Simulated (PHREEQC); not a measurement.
PHREEQC input (ion-association model, phreeqc.dat):

```
SOLUTION 1
  temp 39
  units mol/kgw
  pH 7 charge
  N(5) 0.54
  Cu(2) 0.27
  Cl 0.0078
  B 0.0057
  F 0.025
END
```

Output (species under 1e-08 mol/kgw left out):

```
Initial solution 1.

-----------------------------Solution composition------------------------------

	Elements           Molality       Moles

	B                 5.700e-03   5.700e-03
	Cl                7.800e-03   7.800e-03
	Cu(2)             2.700e-01   2.700e-01
	F                 2.500e-02   2.500e-02
	N(5)              5.400e-01   5.400e-01

----------------------------Description of solution----------------------------

                                       pH  =   1.994      Charge balance
                                       pe  =   4.000
    Specific Conductance (µS/cm,  39°C)  = 54790
                        Density (g/cm³)  =   1.03303
                               Volume (L)  =   1.01791
                        Activity of water  =   0.986
                 Ionic strength (mol/kgw)  =   8.190e-01
                       Mass of water (kg)  =   1.000e+00
                 Total alkalinity (eq/kg)  =  -3.280e-02
                       Temperature (°C)  =  39.00
                  Electrical balance (eq)  =  -1.490e-13
 Percent error, 100*(Cat-|An|)/(Cat+|An|)  =  -0.00
                               Iterations  =   8
                                  Total H  = 1.110353e+02
                                  Total O  = 5.712980e+01

----------------------------Distribution of species----------------------------

                                               Log       Log       Log    mole V
   Species          Molality    Activity  Molality  Activity     Gamma  cm³/mol

   H+              1.361e-02   1.013e-02    -1.866    -1.994    -0.128      0.00
   H2O             5.551e+01   9.857e-01     1.744    -0.006     0.000     18.15
B             5.700e-03
   BF4-            4.275e-03   3.243e-03    -2.369    -2.489    -0.120     (0)
   H3BO3           1.028e-03   1.241e-03    -2.988    -2.906     0.082     40.13
   BF3OH-          2.993e-04   2.271e-04    -3.524    -3.644    -0.120     (0)
   BF2(OH)2-       9.772e-05   7.413e-05    -4.010    -4.130    -0.120     (0)
   BF(OH)3-        2.601e-07   1.973e-07    -6.585    -6.705    -0.120     (0)
Cl            7.800e-03
   Cl-             6.028e-03   3.692e-03    -2.220    -2.433    -0.213     19.15
   CuCl+           1.768e-03   1.076e-03    -2.753    -2.968    -0.215     -0.64
   CuCl2           2.042e-06   2.466e-06    -5.690    -5.608     0.082     44.51
Cu(2)         2.700e-01
   Cu+2            2.677e-01   5.629e-02    -0.572    -1.250    -0.677    -25.26
   CuCl+           1.768e-03   1.076e-03    -2.753    -2.968    -0.215     -0.64
   CuF+            5.299e-04   4.020e-04    -3.276    -3.396    -0.120     (0)
   CuCl2           2.042e-06   2.466e-06    -5.690    -5.608     0.082     44.51
   CuOH+           8.995e-08   5.477e-08    -7.046    -7.261    -0.215     (0)
   Cu2(OH)2+2      1.495e-08   4.952e-09    -7.825    -8.305    -0.480     (0)
F             2.500e-02
   HF              5.659e-03   6.834e-03    -2.247    -2.165     0.082     13.03
   BF4-            4.275e-03   3.243e-03    -2.369    -2.489    -0.120     (0)
   F-              5.912e-04   3.472e-04    -3.228    -3.459    -0.231     -0.39
   CuF+            5.299e-04   4.020e-04    -3.276    -3.396    -0.120     (0)
   BF3OH-          2.993e-04   2.271e-04    -3.524    -3.644    -0.120     (0)
   BF2(OH)2-       9.772e-05   7.413e-05    -4.010    -4.130    -0.120     (0)
   HF2-            1.307e-05   9.915e-06    -4.884    -5.004    -0.120     23.43
   BF(OH)3-        2.601e-07   1.973e-07    -6.585    -6.705    -0.120     (0)
N(5)          5.400e-01
   NO3-            5.400e-01   3.041e-01    -0.268    -0.517    -0.249     31.44

------------------------------Saturation indices-------------------------------

  Phase               SI** log IAP   log K(312 K,   1 atm)

  H2(g)           -12.07    -15.20   -3.13  H2
  H2O(g)           -1.17     -0.01    1.16  H2O
  O2(g)           -54.70    -57.68   -2.98  O2

**For a gas, SI = log10(fugacity). Fugacity = pressure * phi / 1 atm.
  For ideal gases, phi = 1.
```

No solid was allowed to form. The ionic strength is past about 0.7 mol/kgw, beyond the range of this activity model, so the values are rough. Away from 25 °C the constants follow the database's enthalpies or fits; those with neither stay at their 25 °C values. Real BF4- forms and hydrolyses slowly; the run takes it at equilibrium. Rows of some solids may be left out of the saturation table. The pe isn't typed and stays at its default of 4, so the indices of metals, sulfur and redox gases mean little. Solids whose constants lack an enthalpy keep their 25 °C log K in the table.
